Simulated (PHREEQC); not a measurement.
Solution (25 °C): 0.016 mol HF, 0.0017 mol H2SiF6, 0.047 mol H3PO4 and 0.0022 mol H2SO4 per kg of water. Closed to the air; pH follows from the charge balance.

Model: ion-association model, wateq4f.dat, run in PHREEQC.

Each row changes one thing in this solution. Precipitation was switched off in this run.

| case | pH | ionic strength (mol/kgw) | H3PO4 (mol/kgw) | HF (mol/kgw) | H2PO4- (mol/kgw) | F- (mol/kgw) | SI of Quartz (SiO2) |
|---|---|---|---|---|---|---|---|
| as made | 1.73 | 0.0239 | 0.0331 | 0.0143 | 0.0139 | 0.000597 | -2.56 |
| H2SO4 left out | 1.77 | 0.0207 | 0.0321 | 0.0142 | 0.0149 | 0.000653 | -2.63 |
| diluted 10-fold with water | 2.43 | 0.00421 | 0.00159 | 0.00187 | 0.00311 | 0.000360 | +0.02 |
| 0.0018 mol/kgw CO2 added | 1.73 | 0.0239 | 0.0331 | 0.0143 | 0.0139 | 0.000597 | -2.56 |
| H2SO4 from 0.0022 to 0.00022 mol/kgw | 1.77 | 0.0210 | 0.0322 | 0.0142 | 0.0148 | 0.000647 | -2.62 |

H3PO4, which wateq4f.dat lacks, is added to it with the constant of phreeqc.dat. SiF6-2 is the database's only silicon fluoride.
